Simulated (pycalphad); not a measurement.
An equivalent pycalphad script:

```python
from pycalphad import Database, equilibrium, calculate, variables as v
import numpy as np
db = Database('COST507.tdb')
comps = ['AL', 'CU', 'VA']
phases = ['ALCU_DELTA', 'ALCU_EPSILON', 'ALCU_ETA', 'ALCU_PRIME', 'ALCU_THETA', 'ALCU_ZETA', 'BCC_A2', 'FCC_A1', 'GAMMA_D83', 'GAMMA_H', 'LIQUID']
from pycalphad.mapping import BinaryStrategy
m = BinaryStrategy(db, comps, phases, {v.X('CU'): (0, 1, 0.02), v.T: (500, 2050, 10), v.P: 101325, v.N: 1})
m.do_map()
```

All values are pycalphad results on the COST 507 light-alloy database (1999) (1 atm), not direct measurements. The data set is of 1999 and partly superseded.

Three-phase equilibria found:

| type | reaction on cooling | T (°C) | Cu in phase 1 (at.%) | Cu in phase 2 (at.%) | Cu in phase 3 (at.%) |
|---|---|---|---|---|---|
| eutectic | liquid → bcc + fcc | 1036.1 | 80.7 | 81.8 | 83.7 |
| peritectic | liquid + bcc → GAMMA_H | 1020.3 | 67.9 | 68.4 | 69.9 |
| peritectic | liquid + GAMMA_H → bcc | 959.2 | 60.4 | 64.4 | 66.7 |
| peritectoid | bcc + GAMMA_H → GAMMA_D83 | 877.4 | 62.5 | 64.7 | 65.6 |
| peritectic | liquid + bcc → ALCU_EPSILON | 850.9 | 52.0 | 57.7 | 58.5 |
| eutectoid | bcc → ALCU_EPSILON + GAMMA_D83 | 836.2 | 58.0 | 60.2 | 63.5 |
| eutectoid | GAMMA_H → GAMMA_D83 + bcc | 781.1 | 68.7 | 68.9 | 73.2 |
| peritectoid | ALCU_EPSILON + GAMMA_D83 → ALCU_DELTA | 686.6 | 57.2 | 60.0 | 62.8 |
| peritectic | liquid + ALCU_EPSILON → ALCU_ETA | 624.9 | 34.6 | 51.0 | 54.1 |
| peritectic | liquid + ALCU_ETA → ALCU_THETA | 595.9 | 31.9 | 32.9 | 50.6 |
| eutectoid | ALCU_EPSILON → ALCU_ZETA + ALCU_DELTA | 582.7 | 55.0 | 55.6 | 60.0 |
| eutectoid | ALCU_EPSILON → ALCU_ETA + ALCU_ZETA | 579.3 | 51.1 | 54.3 | 55.0 |
| eutectoid | bcc → GAMMA_D83 + fcc | 564.7 | 69.1 | 77.1 | 79.5 |
| eutectic | liquid → fcc + ALCU_THETA | 547.6 | 2.5 | 17.5 | 31.8 |

Phases 1 to 3 are ordered by rising Cu content. The map covers 227 °C to 1777 °C; reactions that its mapper missed or could not classify are not listed.

Database names, with the compositions (at.%) that they take in these runs: GAMMA_H: Cu 66-69 Al 31-34; GAMMA_D83: Cu 63-69 Al 31-37; ALCU_EPSILON: Cu 54-58 Al 42-46; ALCU_DELTA: Cu 60 Al 40; ALCU_ETA: Cu 50 Al 49; ALCU_THETA: Al 67 Cu 32; ALCU_ZETA: Cu 55 Al 45.
